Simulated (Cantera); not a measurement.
Input (Python, Cantera) and output of one run.

```python
import numpy as np
import cantera as ct

gas_names = """
    AL ALC ALH ALN ALO ALOH ALO2 ALO2H AL2 AL2O AL2O2 C CH CH2 CH3 CH2OH CH3O CH4 CH3OH CN CO CO2 COOH
    C2 C2H CHCO,ketyl C2H2,acetylene C2H2,vinylidene CH2CO,ketene C2H3,vinyl CH3CN CH3CO,acetyl C2H4
    C2H4O,ethylen CH3CHO,ethanal CH3COOH (HCOOH)2 C2H5 C2H6 CH3OCH3 C2H5OH CCN CNC C2N2 C2O C3
    C3H3,propargyl C3H4,allene C3H4,propyne C3H4,cyclo- C3H5,allyl C3H6,propylene C3H6,cyclo- C3H6O
    C3H7,n-propyl C3H7,i-propyl C3H8 C3H8O,1propanol C3H8O,2propanol C3O2 C4 C4H2 C4H4,1,3-cyclo-
    C4H6,butadiene C4H6,2-butyne C4H6,cyclo- C4H8,1-butene C4H8,cis2-buten C4H8,tr2-butene
    C4H8,isobutene C4H8,cyclo- (CH3COOH)2 C4H9,n-butyl C4H9,i-butyl C4H9,s-butyl C4H9,t-butyl
    C4H10,isobutane C4H10,n-butane C4N2 C5 C5H6,1,3cyclo- C5H8,cyclo- C5H10,1-pentene C5H10,cyclo-
    C5H11,pentyl C5H11,t-pentyl C5H12,n-pentane C5H12,i-pentane CH3C(CH3)2CH3 C6H2 C6H5,phenyl
    C6H5O,phenoxy C6H6 C6H5OH,phenol C6H10,cyclo- C6H12,1-hexene C6H12,cyclo- C6H13,n-hexyl C7H7,benzyl
    C7H8 C7H8O,cresol C7H14,1-heptene C7H15,n-heptyl C7H16,n-heptane C8H8,styrene C8H10,ethylbenz
    C8H16,1-octene C8H17,n-octyl C8H18,isooctane C8H18,n-octane C9H19,n-nonyl C10H8,naphthale
    C10H21,n-decyl C12H9,o-bipheny C12H10,bipheny H HALO HCN HCO HCCN HNC HNCO HNO HNO2 HNO3 HO2 H2
    HCHO,formaldehy HCOOH H2O H2O2 N NCO NH NH2 NH3 NH2OH NO NO2 NO3 N2 N2H2 N2H4 N2O O OH O2 O3
""".split()
cond_names = """
    AL(cr) AL(L) ALN(s) AL2O3(a) AL2O3(L) C(gr) C6H6(L) C7H8(L) C8H18(L),n-octa H2O(s) H2O(L)
""".split()


def load(file, names, dense=False):
    # The tables refer to 1 bar. Condensed volumes are neglected.
    table = {s.name: s for s in ct.Species.list_from_file(file)}
    out = []
    for n in names:
        d = dict(table[n].input_data)
        d["thermo"] = dict(d["thermo"], **{"reference-pressure": 1e5})
        if dense:
            d["equation-of-state"] = {"model": "constant-volume", "density": "1e6 g/cm^3"}
        out.append(ct.Species.from_dict(d))
    return out


gas = ct.Solution(thermo="ideal-gas", species=load("nasa_gas.yaml", gas_names))
cond = {s.name: ct.Solution(thermo="fixed-stoichiometry", species=[s], name=s.name)
        for s in load("nasa_condensed.yaml", cond_names, dense=True)}
atoms = {
    'Al(CH3)3': {'AL': 1, 'C': 3, 'H': 9},
    'N2O': {'N': 2, 'O': 1},
    'N2': {'N': 2},
}
top_T = {'ALN(s)': 2750, 'C(gr)': 4500}  # K; cautious upper limits of use, not melting points


def equilibrate(T, P, feed):
    n = {}
    for name, mol in feed.items():
        for a, k in atoms[name].items():
            n[a] = n.get(a, 0.0) + k * mol
    gas.TPX = T, P, n
    mass = sum(n.values()) * gas.mean_molecular_weight
    gas.equilibrate("TP")
    valid = [c for c in cond.values() if c.min_temp <= T <= top_T.get(c.name, c.max_temp)]
    mix = ct.Mixture([(gas, mass / gas.mean_molecular_weight)] + [(c, 0.0) for c in valid])
    mix.T, mix.P = T, P
    mix.equilibrate("TP", solver="vcs", rtol=1e-11, max_steps=5000)
    return mix


results = []
P = 410  # Pa
for T in [875, 975, 1075, 1175, 1275, 1375, 1475, 1575, 1675, 1775, 1875, 1975, 2075]:
    for m in [25, 29, 34, 40, 47, 55, 64, 75, 88, 100, 120, 140, 170]:
        feed = {'Al(CH3)3': 1, 'N2O': 0.88, 'N2': m}  # mol
        mix = equilibrate(T, P, feed)
        results.append((T, P, feed, dict(zip(mix.species_names, mix.species_moles))))

for T, P, feed, n in results:
    print(f"{T:7g} {feed['N2']:10.4g}  " + (" + ".join(c for c in cond_names if n.get(c, 0) > 1e-12) or "gas only"))
```

Output:

```
    875         25  ALN(s) + AL2O3(a) + C(gr)
    875         29  ALN(s) + AL2O3(a) + C(gr)
    875         34  ALN(s) + AL2O3(a) + C(gr)
    875         40  ALN(s) + AL2O3(a) + C(gr)
    875         47  ALN(s) + AL2O3(a) + C(gr)
    875         55  ALN(s) + AL2O3(a) + C(gr)
    875         64  ALN(s) + AL2O3(a) + C(gr)
    875         75  ALN(s) + AL2O3(a) + C(gr)
    875         88  ALN(s) + AL2O3(a) + C(gr)
    875        100  ALN(s) + AL2O3(a) + C(gr)
    875        120  ALN(s) + AL2O3(a) + C(gr)
    875        140  ALN(s) + AL2O3(a) + C(gr)
    875        170  ALN(s) + AL2O3(a) + C(gr)
    975         25  ALN(s) + AL2O3(a) + C(gr)
    975         29  ALN(s) + AL2O3(a) + C(gr)
    975         34  ALN(s) + AL2O3(a) + C(gr)
    975         40  ALN(s) + AL2O3(a) + C(gr)
    975         47  ALN(s) + AL2O3(a) + C(gr)
    975         55  ALN(s) + AL2O3(a) + C(gr)
    975         64  ALN(s) + AL2O3(a) + C(gr)
    975         75  ALN(s) + AL2O3(a) + C(gr)
    975         88  ALN(s) + AL2O3(a) + C(gr)
    975        100  ALN(s) + AL2O3(a) + C(gr)
    975        120  ALN(s) + AL2O3(a) + C(gr)
    975        140  ALN(s) + AL2O3(a) + C(gr)
    975        170  ALN(s) + AL2O3(a) + C(gr)
   1075         25  ALN(s) + AL2O3(a) + C(gr)
   1075         29  ALN(s) + AL2O3(a) + C(gr)
   1075         34  ALN(s) + AL2O3(a) + C(gr)
   1075         40  ALN(s) + AL2O3(a) + C(gr)
   1075         47  ALN(s) + AL2O3(a) + C(gr)
   1075         55  ALN(s) + AL2O3(a) + C(gr)
   1075         64  ALN(s) + AL2O3(a) + C(gr)
   1075         75  ALN(s) + AL2O3(a) + C(gr)
   1075         88  ALN(s) + AL2O3(a) + C(gr)
   1075        100  ALN(s) + AL2O3(a) + C(gr)
   1075        120  ALN(s) + AL2O3(a) + C(gr)
   1075        140  ALN(s) + AL2O3(a) + C(gr)
   1075        170  ALN(s) + AL2O3(a) + C(gr)
   1175         25  ALN(s) + AL2O3(a) + C(gr)
   1175         29  ALN(s) + AL2O3(a) + C(gr)
   1175         34  ALN(s) + AL2O3(a) + C(gr)
   1175         40  ALN(s) + AL2O3(a) + C(gr)
   1175         47  ALN(s) + AL2O3(a) + C(gr)
   1175         55  ALN(s) + AL2O3(a) + C(gr)
   1175         64  ALN(s) + AL2O3(a) + C(gr)
   1175         75  ALN(s) + AL2O3(a) + C(gr)
   1175         88  ALN(s) + AL2O3(a) + C(gr)
   1175        100  ALN(s) + AL2O3(a) + C(gr)
   1175        120  ALN(s) + AL2O3(a) + C(gr)
   1175        140  ALN(s) + AL2O3(a) + C(gr)
   1175        170  ALN(s) + AL2O3(a) + C(gr)
   1275         25  ALN(s) + AL2O3(a) + C(gr)
   1275         29  ALN(s) + AL2O3(a) + C(gr)
   1275         34  ALN(s) + AL2O3(a) + C(gr)
   1275         40  ALN(s) + C(gr)
   1275         47  ALN(s) + C(gr)
   1275         55  ALN(s) + C(gr)
   1275         64  ALN(s) + C(gr)
   1275         75  ALN(s) + C(gr)
   1275         88  ALN(s) + C(gr)
   1275        100  ALN(s) + C(gr)
   1275        120  ALN(s) + C(gr)
   1275        140  ALN(s) + C(gr)
   1275        170  ALN(s) + C(gr)
   1375         25  ALN(s) + C(gr)
   1375         29  ALN(s) + C(gr)
   1375         34  ALN(s) + C(gr)
   1375         40  ALN(s) + C(gr)
   1375         47  ALN(s) + C(gr)
   1375         55  ALN(s) + C(gr)
   1375         64  ALN(s) + C(gr)
   1375         75  ALN(s) + C(gr)
   1375         88  ALN(s) + C(gr)
   1375        100  ALN(s) + C(gr)
   1375        120  ALN(s) + C(gr)
   1375        140  ALN(s) + C(gr)
   1375        170  ALN(s) + C(gr)
   1475         25  ALN(s) + C(gr)
   1475         29  ALN(s) + C(gr)
   1475         34  ALN(s) + C(gr)
   1475         40  ALN(s) + C(gr)
   1475         47  ALN(s) + C(gr)
   1475         55  ALN(s) + C(gr)
   1475         64  ALN(s) + C(gr)
   1475         75  ALN(s) + C(gr)
   1475         88  ALN(s) + C(gr)
   1475        100  ALN(s) + C(gr)
   1475        120  ALN(s) + C(gr)
   1475        140  ALN(s) + C(gr)
   1475        170  ALN(s) + C(gr)
   1575         25  ALN(s) + C(gr)
   1575         29  ALN(s) + C(gr)
   1575         34  ALN(s) + C(gr)
   1575         40  ALN(s) + C(gr)
   1575         47  ALN(s) + C(gr)
   1575         55  ALN(s) + C(gr)
   1575         64  ALN(s) + C(gr)
   1575         75  ALN(s) + C(gr)
   1575         88  ALN(s) + C(gr)
   1575        100  ALN(s) + C(gr)
   1575        120  ALN(s) + C(gr)
   1575        140  ALN(s) + C(gr)
   1575        170  ALN(s) + C(gr)
   1675         25  ALN(s) + C(gr)
   1675         29  ALN(s) + C(gr)
   1675         34  ALN(s) + C(gr)
   1675         40  ALN(s) + C(gr)
   1675         47  ALN(s) + C(gr)
   1675         55  ALN(s) + C(gr)
   1675         64  ALN(s) + C(gr)
   1675         75  ALN(s) + C(gr)
   1675         88  ALN(s) + C(gr)
   1675        100  ALN(s) + C(gr)
   1675        120  ALN(s) + C(gr)
   1675        140  ALN(s) + C(gr)
   1675        170  ALN(s) + C(gr)
   1775         25  ALN(s) + C(gr)
   1775         29  ALN(s) + C(gr)
   1775         34  ALN(s) + C(gr)
   1775         40  ALN(s) + C(gr)
   1775         47  ALN(s) + C(gr)
   1775         55  ALN(s) + C(gr)
   1775         64  ALN(s) + C(gr)
   1775         75  ALN(s) + C(gr)
   1775         88  ALN(s) + C(gr)
   1775        100  ALN(s) + C(gr)
   1775        120  ALN(s) + C(gr)
   1775        140  ALN(s) + C(gr)
   1775        170  ALN(s) + C(gr)
   1875         25  ALN(s) + C(gr)
   1875         29  ALN(s) + C(gr)
   1875         34  ALN(s) + C(gr)
   1875         40  ALN(s) + C(gr)
   1875         47  ALN(s) + C(gr)
   1875         55  ALN(s) + C(gr)
   1875         64  ALN(s) + C(gr)
   1875         75  ALN(s) + C(gr)
   1875         88  ALN(s) + C(gr)
   1875        100  ALN(s) + C(gr)
   1875        120  ALN(s) + C(gr)
   1875        140  ALN(s) + C(gr)
   1875        170  C(gr)
   1975         25  C(gr)
   1975         29  C(gr)
   1975         34  C(gr)
   1975         40  C(gr)
   1975         47  C(gr)
   1975         55  C(gr)
   1975         64  C(gr)
   1975         75  C(gr)
   1975         88  C(gr)
   1975        100  C(gr)
   1975        120  C(gr)
   1975        140  C(gr)
   1975        170  C(gr)
   2075         25  C(gr)
   2075         29  C(gr)
   2075         34  C(gr)
   2075         40  C(gr)
   2075         47  C(gr)
   2075         55  C(gr)
   2075         64  C(gr)
   2075         75  C(gr)
   2075         88  C(gr)
   2075        100  C(gr)
   2075        120  C(gr)
   2075        140  C(gr)
   2075        170  C(gr)
```

These are equilibrium values from Cantera (NASA tables, ideal gas, pure condensed phases), not measurements of a reactor. The feed counts by its element totals alone. Mutual solubility and eutectic melting of coexisting phases are not modelled. Condensed phases not in the tables: aluminium oxynitride.
